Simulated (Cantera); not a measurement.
Cantera run:

```python
import numpy as np
import cantera as ct

gas_names = """
    C CCL CCL2 CCL3 CCL4 CH CHCL CHCL3 CH2 CH2CL2 CH3 CH3CL CH4 C2 C2CL2 C2CL4 C2CL6 C2H C2HCL
    C2H2,acetylene C2H2,vinylidene C2H3,vinyl C2H4 C2H5 C2H6 C3 C3H3,propargyl C3H4,allene C3H4,propyne
    C3H4,cyclo- C3H5,allyl C3H6,propylene C3H6,cyclo- C3H7,n-propyl C3H7,i-propyl C3H8 C4 C4H2
    C4H4,1,3-cyclo- C4H6,butadiene C4H6,2-butyne C4H6,cyclo- C4H8,1-butene C4H8,cis2-buten
    C4H8,tr2-butene C4H8,isobutene C4H8,cyclo- C4H9,n-butyl C4H9,i-butyl C4H9,s-butyl C4H9,t-butyl
    C4H10,isobutane C4H10,n-butane C5 C5H6,1,3cyclo- C5H8,cyclo- C5H10,1-pentene C5H10,cyclo-
    C5H11,pentyl C5H11,t-pentyl C5H12,n-pentane C5H12,i-pentane CH3C(CH3)2CH3 C6H2 C6H5,phenyl C6H6
    C6H10,cyclo- C6H12,1-hexene C6H12,cyclo- C6H13,n-hexyl C7H7,benzyl C7H8 C7H14,1-heptene
    C7H15,n-heptyl C7H16,n-heptane C8H8,styrene C8H10,ethylbenz C8H16,1-octene C8H17,n-octyl
    C8H18,isooctane C8H18,n-octane C9H19,n-nonyl C10H8,naphthale C10H21,n-decyl C12H9,o-bipheny
    C12H10,bipheny CL CL2 H HCL H2
""".split()
cond_names = """
    C(gr) C6H6(L) C7H8(L) C8H18(L),n-octa
""".split()


def load(file, names, dense=False):
    # The tables refer to 1 bar. Condensed volumes are neglected.
    table = {s.name: s for s in ct.Species.list_from_file(file)}
    out = []
    for n in names:
        d = dict(table[n].input_data)
        d["thermo"] = dict(d["thermo"], **{"reference-pressure": 1e5})
        if dense:
            d["equation-of-state"] = {"model": "constant-volume", "density": "1e6 g/cm^3"}
        out.append(ct.Species.from_dict(d))
    return out


gas = ct.Solution(thermo="ideal-gas", species=load("nasa_gas.yaml", gas_names))
cond = {s.name: ct.Solution(thermo="fixed-stoichiometry", species=[s], name=s.name)
        for s in load("nasa_condensed.yaml", cond_names, dense=True)}
atoms = {
    'CH3Cl': {'C': 1, 'H': 3, 'CL': 1},
    'H2': {'H': 2},
}
top_T = {'C(gr)': 4500}  # K; cautious upper limits of use, not melting points


def equilibrate(T, P, feed):
    n = {}
    for name, mol in feed.items():
        for a, k in atoms[name].items():
            n[a] = n.get(a, 0.0) + k * mol
    gas.TPX = T, P, n
    mass = sum(n.values()) * gas.mean_molecular_weight
    gas.equilibrate("TP")
    valid = [c for c in cond.values() if c.min_temp <= T <= top_T.get(c.name, c.max_temp)]
    mix = ct.Mixture([(gas, mass / gas.mean_molecular_weight)] + [(c, 0.0) for c in valid])
    mix.T, mix.P = T, P
    mix.equilibrate("TP", solver="vcs", rtol=1e-11, max_steps=5000)
    return mix


results = []
feed = {'CH3Cl': 1, 'H2': 0.085}  # mol
T = 2348  # K
P = 1000  # Pa
mix = equilibrate(T, P, feed)
results.append((T, P, feed, dict(zip(mix.species_names, mix.species_moles))))
print(gas.report(threshold=0.0001))
for i in range(1, mix.n_phases):
    print(f"{mix.phase(i).name:16s} {mix.phase_moles(i):12.5e} mol")
```

Output:

```
       temperature   2348 K
          pressure   1000 Pa
           density   0.00088824 kg/m^3
  mean mol. weight   17.341 kg/kmol
   phase of matter   gas

                          1 kg             1 kmol
                     ---------------   ---------------
          enthalpy        2.9975e+06        5.1978e+07  J
   internal energy        1.8716e+06        3.2455e+07  J
           entropy             15142        2.6257e+05  J/K
    Gibbs function       -3.2556e+07       -5.6454e+08  J
 heat capacity c_p            1954.3             33889  J/K
 heat capacity c_v            1474.8             25575  J/K

                      mass frac. Y      mole frac. X     chem. pot. / RT
                     ---------------   ---------------   ---------------
    C2H2,acetylene         0.0038241         0.0025467            -31.61
                CL           0.10489          0.051306           -24.428
                 H         0.0049003          0.084299           -12.686
               HCL           0.83206           0.39575           -37.114
                H2           0.05418           0.46603           -25.372
     [  +86 minor]        0.00015182        6.3296e-05

C(gr)             9.88322e-01 mol
```

Method: chemical equilibrium by Gibbs-energy minimisation in Cantera with the NASA 1993 tables (ideal gas, pure condensed phases).
